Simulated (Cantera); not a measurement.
What does this Cantera script print?

```python
import numpy as np
import cantera as ct

gas_names = [...]  # 93 gases of nasa_gas.yaml made of C, H, N, Ti
cond_names = """
    C(gr) C6H6(L) C7H8(L) C8H18(L),n-octa Ti(a) Ti(b) Ti(L) TiC(s) TiC(L) TiN(s) TiN(L)
""".split()


# ... load() reads the species with a 1 bar reference pressure and builds the phases ...
atoms = {
    'Ti(NMe2)4': {'Ti': 1, 'C': 8, 'H': 24, 'N': 4},
    'H2': {'H': 2},
    'N2': {'N': 2},
}
top_T = {'C(gr)': 4500}  # K; cautious upper limits of use, not melting points


# ... equilibrate(T, P, feed) seeds the gas with the atoms and calls Mixture.equilibrate('TP', solver="vcs", rtol=1e-11, max_steps=5000) ...
results = []
feed = {'Ti(NMe2)4': 1, 'H2': 280, 'N2': 28}  # mol
for P in [10, 46, 220, 1000, 4600, 22000, 100000]:
    for T in [1373, 1423, 1473, 1523, 1573, 1623, 1673, 1723, 1773, 1823]:
        mix = equilibrate(T, P, feed)
        results.append((T, P, feed, dict(zip(mix.species_names, mix.species_moles))))

for T, P, feed, n in results:
    print(f"{T:7g} {P:10.4g}  " + (" + ".join(c for c in cond_names if n.get(c, 0) > 1e-12) or "gas only"))
```

Result:

```
   1373         10  C(gr) + TiC(s)
   1423         10  C(gr) + TiC(s)
   1473         10  C(gr) + TiC(s)
   1523         10  C(gr) + TiC(s)
   1573         10  C(gr) + TiC(s)
   1623         10  C(gr) + TiC(s)
   1673         10  C(gr) + TiC(s)
   1723         10  C(gr) + TiC(s)
   1773         10  C(gr) + TiC(s)
   1823         10  C(gr) + TiC(s)
   1373         46  C(gr) + TiC(s)
   1423         46  C(gr) + TiC(s)
   1473         46  C(gr) + TiC(s)
   1523         46  C(gr) + TiC(s)
   1573         46  C(gr) + TiC(s)
   1623         46  C(gr) + TiC(s)
   1673         46  C(gr) + TiC(s)
   1723         46  C(gr) + TiC(s)
   1773         46  C(gr) + TiC(s)
   1823         46  C(gr) + TiC(s)
   1373        220  C(gr) + TiC(s)
   1423        220  C(gr) + TiC(s)
   1473        220  C(gr) + TiC(s)
   1523        220  C(gr) + TiC(s)
   1573        220  C(gr) + TiC(s)
   1623        220  C(gr) + TiC(s)
   1673        220  C(gr) + TiC(s)
   1723        220  C(gr) + TiC(s)
   1773        220  C(gr) + TiC(s)
   1823        220  C(gr) + TiC(s)
   1373       1000  C(gr) + TiN(s)
   1423       1000  C(gr) + TiC(s)
   1473       1000  C(gr) + TiC(s)
   1523       1000  C(gr) + TiC(s)
   1573       1000  C(gr) + TiC(s)
   1623       1000  C(gr) + TiC(s)
   1673       1000  C(gr) + TiC(s)
   1723       1000  C(gr) + TiC(s)
   1773       1000  C(gr) + TiC(s)
   1823       1000  C(gr) + TiC(s)
   1373       4600  C(gr) + TiN(s)
   1423       4600  C(gr) + TiN(s)
   1473       4600  C(gr) + TiC(s)
   1523       4600  C(gr) + TiC(s)
   1573       4600  C(gr) + TiC(s)
   1623       4600  C(gr) + TiC(s)
   1673       4600  C(gr) + TiC(s)
   1723       4600  C(gr) + TiC(s)
   1773       4600  C(gr) + TiC(s)
   1823       4600  C(gr) + TiC(s)
   1373    2.2e+04  C(gr) + TiN(s)
   1423    2.2e+04  C(gr) + TiN(s)
   1473    2.2e+04  C(gr) + TiN(s)
   1523    2.2e+04  C(gr) + TiN(s)
   1573    2.2e+04  C(gr) + TiC(s)
   1623    2.2e+04  C(gr) + TiC(s)
   1673    2.2e+04  C(gr) + TiC(s)
   1723    2.2e+04  C(gr) + TiC(s)
   1773    2.2e+04  C(gr) + TiC(s)
   1823    2.2e+04  C(gr) + TiC(s)
   1373      1e+05  C(gr) + TiN(s)
   1423      1e+05  C(gr) + TiN(s)
   1473      1e+05  C(gr) + TiN(s)
   1523      1e+05  C(gr) + TiN(s)
   1573      1e+05  C(gr) + TiN(s)
   1623      1e+05  C(gr) + TiN(s)
   1673      1e+05  C(gr) + TiC(s) + TiN(s)
   1723      1e+05  C(gr) + TiC(s)
   1773      1e+05  C(gr) + TiC(s)
   1823      1e+05  C(gr) + TiC(s)
```

Cantera equilibrium calculation (NASA polynomials, part measured and part estimated; ideal gas, pure solids and liquids). The feed counts by its element totals alone. Mutual solubility and eutectic melting of coexisting phases are not modelled. TiN, TiC: taken at fixed stoichiometry. Condensed phases not in the tables: solid solutions among these carbides, nitrides and lower oxides.
